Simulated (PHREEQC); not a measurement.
## Buffer (model solution)

Make-up at 88 °C: 0.0048 mol/kgw NaHCO3, 0.0031 mol/kgw Na2CO3 and 0.25 mol/kgw KCl. Closed to the air; pH follows from the charge balance.

All values are PHREEQC results (ion-association model, wateq4f.dat), not measurements.

Give the saturation index SI = log(IAP/K) of Halite (NaCl), Nahcolite (NaHCO3), before anything precipitates. Which could form?

Halite -4.64; Nahcolite -4.50. All of them are undersaturated. (pH 9.11.)

Away from 25 °C the constants follow the database's enthalpies or fits; those with neither stay at their 25 °C values.

A positive SI says that a solid can form, not how fast.
